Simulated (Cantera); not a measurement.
Source: NASA polynomial tables (part measured, part estimated), evaluated in Cantera. Values are per mole of reaction as written; species without (g) are pure solids or liquids, kept so even where they would boil at 1 bar.

Between 300 and 898 K, where is each reaction favourable under standard conditions?
- CH₂Cl₂(g) + 2 TiCl₂ + HCl(g) → CH₃Cl(g) + 2 TiCl₃(g)


- CH₂Cl₂(g) + 2 TiCl₂ + HCl(g) → CH₃Cl(g) + 2 TiCl₃(g): ΔG° is -13 kJ at 300 K and -142 kJ at 898 K; it stays negative (K > 1). ΔH° is 39 kJ and ΔS° 201 J/K at 898 K.
